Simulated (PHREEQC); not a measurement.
A PHREEQC input (ion-association model, wateq4f.dat):

```
SOLUTION 1
  temp 25
  units mg/L
  pH 6.55
  pe 12.1
  Na 0.427
  K 1e-06
  Ca 0.181
  Mg 0.0994
  Cl 0.396
  S(6) 0.346 as SO4
  Alkalinity 1.19 as HCO3
  Ni 0.0439
  Sr 0.0778
  Li 0.000218
END
USE solution 3
EQUILIBRIUM_PHASES 1
  Celestite 0 0
  CO2(g) -2 10
END
```

It stops with these messages:

```
ERROR: Solution 3 not found.
```

The fault: USE names a solution that was never defined. The line should read `USE solution 1` where the input has `USE solution 3`. With the mend the run ends at pH 5.22 and ionic strength 5.83e-5 mol/kgw.
